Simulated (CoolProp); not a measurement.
The fluid at 293.15 K and 0.235 MPa flows at 0.067 m/s in a round tube of 2 mm bore and 0.25 µm roughness, fully developed (64/Re and Nu = 3.66 if laminar; Colebrook and Gnielinski if turbulent). The same conditions are run with several fluids, on thermodynamics alone (safety and materials aside).

The numbers come from the reference Helmholtz-energy equation of state of each fluid (isobutane: Bücker 2006; R134a: Tillner-Roth 1994; R1234yf: Lemmon 2022; methane: Setzmann 1991; R143a: Lemmon and Jacobsen 2000) in CoolProp.

| fluid | Reynolds number | Darcy friction factor | pressure drop (Pa/m) | heat-transfer coefficient (W/(m² K)) | mass flow (kg/h) |
|---|---|---|---|---|---|
| isobutane | 109 | 0.585 | 3.95 | 29.8 | 0.00456 |
| R134a | 120 | 0.533 | 6.21 | 23.9 | 0.00786 |
| R1234yf | 128 | 0.500 | 6.53 | 24.5 | 0.00882 |
| methane | 18.8 | 3.40 | 5.93 | 61.4 | 0.00118 |
| R143a | 104 | 0.618 | 5.87 | 26.5 | 0.00641 |

Transport values come from each fluid's own correlations; those of R134a, R1234yf, R143a are estimates that may be off by 10 % or more.
